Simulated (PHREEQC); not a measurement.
## Phosphoric acid bath: an equilibrium model

Solution (89 °C): 0.23 mol NaH2PO4 and 2.1e-06 mol H4SiO4 per kg of water. Closed to the air; pH follows from the charge balance.

All values are PHREEQC results (ion-association model, wateq4f.dat), not measurements.

### Question
Give the saturation index SI = log(IAP/K) of SiO2(a) (SiO2), Quartz (SiO2), Chalcedony (SiO2), before anything precipitates. Which could form?

### Answer
SiO2(a) -3.37; Quartz -2.44; Chalcedony -2.71. All of them are undersaturated. (pH 4.42.)

H3PO4, which wateq4f.dat lacks, is added to it with the constant of phreeqc.dat. At this temperature some constants are extrapolated from 25 °C, and those without enthalpy data are left unchanged.
